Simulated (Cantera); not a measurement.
A closed system holds: 1 mol SiHCl₃, 0.55 mol C₃H₈, 35 mol H₂.

Method: chemical equilibrium by Gibbs-energy minimisation in Cantera with the NASA 1993 tables (ideal gas, pure condensed phases). Candidate condensed phases: C, C₆H₆, C₇H₈, C₈H₁₈, Si, SiC; 109 gas species. The tables' values for SiCl₃ are old estimates. Equilibrium is a limit: real reactors are often held back by kinetics, nucleation or transport.

Stable condensed phases, one row left out:

```
T in °C \ P in Pa
            100    200    400    790   1600   3200   6300  13000  25000  50000 100000
   1950       A      A      B      B      B      B      B      B      B      B      B
   1800       B      B      B      B      B      B      B      B      B      B      B
   1725       B      B      B      B      B      B      B      B      B      B      B
   1650       B      B      B      B      B      B      B      B      B      B      B
   1575       B      B      B      B      B      B      B      B      B      B      B
   1500       B      B      B      B      B      B      B      B      B      B      B
   1425       B      B      B      B      B      B      B      B      B      B      B
   1350       B      B      B      B      B      B      B      B      B      B      B
   1275       B      B      B      B      B      B      B      B      B      B      B
   1200       B      B      B      B      B      B      B      B      B      B      B
   1125       B      B      B      B      B      B      B      B      B      B      B
```

A: C; B: C + SiC.

### Question
Give the row for 1875 °C.

### Answer
100: C; 200: C + SiC; 400: C + SiC; 790: C + SiC; 1600: C + SiC; 3200: C + SiC; 6300: C + SiC; 13000: C + SiC; 25000: C + SiC; 50000: C + SiC; 100000: C + SiC.
